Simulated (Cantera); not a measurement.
Feed: 1 mol CCl4, 0.35 mol H2, held at 2323.15 K and 100 Torr.

Cantera equilibrium calculation (NASA polynomials, part measured and part estimated; ideal gas, pure solids and liquids). Candidate condensed phases: C, C6H6, C7H8, C8H18; 91 gas species. The numbers say what is thermodynamically allowed, not how fast it happens.

Base state: Cl 0.803, HCl 0.178, Cl2 0.0187, H 0.000142, C2Cl2 7.18e-5, H2 2.26e-5 (mole fractions); condensed: C(graphite).

Question: What changes in the equilibrium state with this change: temperature from 2323.15 K to 3173.15 K?

Answer: 
| species | before | after |
|---|---|---|
| Cl | 0.803 | 0.823 |
| HCl | 0.178 | 0.108 |
| H | 0.000142 | 0.0452 |
| C3 | 1.92e-7 | 0.0133 |
| Cl2 | 0.0187 | 0.000563 |
| C5 | <1e-9 | 0.000401 |
| C2 | 1.71e-8 | 0.00140 |
| C4 | <1e-9 | 7.21e-5 |
| C2H | 3.29e-8 | 0.000981 |
| C(graphite), mol | 0.999 | 0.783 |
The tables' values for CCl are old estimates; treat these amounts as uncertain.
